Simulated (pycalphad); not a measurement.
All values are pycalphad results on the COST 507 light-alloy database (1999) (1 atm), not direct measurements. These are 1990s assessments: newer ones move some temperatures and phases. Phase fractions are per mole of atoms.

Problem. Give the equilibrium state of Si-85.7Al-1.8C (at.%) at 1502 °C.

Solution. LIQUID, fraction 0.963, with 86.8 Al, 0.23 C at.%; AL4C3, fraction 0.037, with 56.4 Al, 42.9 C at.%.

Problem. Give the equilibrium state of Si-85.7Al-1.8C (at.%) at 677 °C.

Solution. LIQUID, fraction 0.960, with 87.4 Al, <0.01 C at.%; AL4SIC4, fraction 0.040, with 44.4 Al, 44.4 C at.%.

Database names, with the compositions (at.%) that they take in these runs: AL4C3: Al 56 C 43 Si 1; AL4SIC4: Al 44 C 44 Si 11.
